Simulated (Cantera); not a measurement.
## Reactions in the system C-H-O

Standard-state values (1 bar) from the NASA 1993 polynomials, evaluated with Cantera. Values are per mole of reaction as written; species without (g) are pure solids or liquids, kept so even where they would boil at 1 bar.

3 C2H5OH(g) + 12 C = O3(g) + 3 C6H6(g)

```tsv
T (K)	ΔH° (kJ)	ΔS° (J/K)	ΔG° (kJ)	log10 K
848	1094.8	133.8	981.4	-60.45
898	1094.9	133.8	974.7	-56.70
948	1094.9	133.9	968.0	-53.34
998	1095.0	133.9	961.3	-50.31
1048	1095.1	134.0	954.6	-47.58
```
